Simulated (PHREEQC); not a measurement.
Consider water at 25 °C with 3.5 mmol/kgw (CH3)4NF and 0.042 mmol/kgw NaH2PO4. Closed to the air; pH follows from the charge balance.

Model: ion-association model, phreeqc.dat, run in PHREEQC.

```json
[
 {"quantity": "pH", "before": "6.16", "after": "6.33"},
 {"quantity": "ionic strength (mol/kgw)", "before": "0.00355", "after": "0.00355"},
 {"quantity": "H2PO4- (mol/kgw)", "before": "3.79e-5", "after": "3.45e-5"},
 {"quantity": "HPO4-2 (mol/kgw)", "before": "4.14e-6", "after": "7.45e-6"}
]
```

### Question
Name the change that produced these shifts.
A. NaH2PO4 from 4.2e-05 to 8.4e-05 mol/kgw
B. temperature from 25 to 85 °C
C. 0.0011 mol/kgw TMAH added
D. NaH2PO4 from 4.2e-05 to 0.00021 mol/kgw
E. 0.00032 mol/kgw HBr added

### Answer
B, temperature from 25 to 85 °C

This is a speciation only: nothing precipitates in the calculation. (CH3)4N+ isn't in the database: it is added as a free cation with an ion size of 4 Å. At this temperature some constants are extrapolated from 25 °C, and those without enthalpy data are left unchanged.
